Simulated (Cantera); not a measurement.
Cantera with NASA thermochemical tables; ideal gases at 1 bar, condensed phases pure. Values are per mole of reaction as written; species without (g) are pure solids or liquids, kept so even where they would boil at 1 bar. TiO: taken at fixed stoichiometry.

3 Ti3O5 → 2 Ti4O7 + TiO, with ΔH° = 25.8 kJ and ΔS° = 44.2 J/K at 300 K.

Q: How far is the shortcut ΔG° ≈ ΔH°(300 K) − T·ΔS°(300 K) from the full temperature-dependent value at 973, 1123, 1273, 1423, 1573, 1723, 1873, 2023 K?

A: 
```csv
T (K),shortcut (kJ),full (kJ),difference (kJ),difference in log10 K,condensed phases
973,-17.3,28.8,-46.1,2.47,"Ti3O5(s), Ti4O7(s), TiO(s)"
1123,-23.9,33.7,-57.6,2.68,"Ti3O5(s), Ti4O7(s), TiO(s)"
1273,-30.5,38.2,-68.8,2.82,"Ti3O5(s), Ti4O7(s), TiO(s)"
1423,-37.1,42.3,-79.5,2.92,"Ti3O5(s), Ti4O7(s), TiO(s)"
1573,-43.8,46.6,-90.3,3.00,"Ti3O5(s), Ti4O7(s), TiO(s)"
1723,-50.4,51.2,-101.6,3.08,"Ti3O5(s), Ti4O7(s), TiO(s)"
1873,-57.0,56.3,-113.3,3.16,"Ti3O5(s), Ti4O7(s), TiO(s)"
2023,-63.7,45.0,-108.6,2.80,"Ti3O5(s), Ti4O7(l), TiO(s)"
```
The shortcut ignores heat capacities and the phase changes listed.
